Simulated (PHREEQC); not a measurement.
0.12 mol of Quartz (SiO2) reacts with 1 kg of water holding 0.0006 mol NaCl at 60 °C by the database's rate law, with 16 m² per mol, salt factor 1.9. Oxygen is held at 0.21 atm. CO2 is held at log p = -0.5 (atm). Nothing may precipitate in this run.

Base run: PHREEQC, ion-association model, phreeqc.dat. Each further column changes one thing. The table gives dissolved Si (mol/kgw).

| time (s) | base | surface area ten times larger | temperature from 60 to 75 °C |
|---|---|---|---|
| 5000 | 1.68e-8 | ___ | 6.81e-8 |
| 12600 | 4.23e-8 | 4.23e-7 | 1.72e-7 |
| 31500 | 1.06e-7 | 1.06e-6 | 4.29e-7 |
| 79200 | 2.66e-7 | 2.65e-6 | 1.08e-6 |
| 199000 | 6.68e-7 | 6.61e-6 | ___ |
| 315000 | 1.06e-6 | ___ | ___ |
| 792000 | 2.65e-6 | 2.55e-5 | 1.07e-5 |
| 1990000 | 6.61e-6 | ___ | 2.63e-5 |
| 5000000 | 1.63e-5 | ___ | ___ |

### Question
What belongs in the gaps?

### Answer

- 5000, surface area ten times larger: 1.68e-7
- 199000, temperature from 60 to 75 °C: 2.70e-6
- 315000, surface area ten times larger: 1.04e-5
- 315000, temperature from 60 to 75 °C: 4.27e-6
- 1990000, surface area ten times larger: 6.00e-5
- 5000000, surface area ten times larger: 0.000129
- 5000000, temperature from 60 to 75 °C: 6.31e-5

Away from 25 °C the constants follow the database's enthalpies or fits; those with neither stay at their 25 °C values.
